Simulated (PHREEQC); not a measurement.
Predominance of Cd at 25 °C: total Cd 0.002 mol/kgw, in an inert sodium salt; pH is set by adding NaOH or an inert acid, and the ionic strength runs from 0.020 to 0.45 mol/kgw over the map. No CO2 enters from the air. The second axis is log10 of total C(4) in mol/kgw; Cd is present as Cd, under 0.21 atm of O2. Solids allowed: Cd(OH)2, Otavite. Others were left out.  Each point names the form that holds most of the Cd.

Model: ion-association model, wateq4f.dat, run in PHREEQC.

Problem. At log total C(4) = -5.5, how does the predominant form change with pH (grid from 1 to 9, step 0.5)?

Solution. Cd+2 at pH 1 to 8; Cd(OH)2 (solid) at pH 8.5 to 9.

Problem. At log total C(4) = -2, how does the predominant form change with pH (grid from 1 to 9, step 0.5)?

Solution. Cd+2 at pH 1 to 4.5; Otavite (solid) at pH 5 to 9.

Phases and species missing from the database can't appear, and slow reactions may keep a real system off this map.
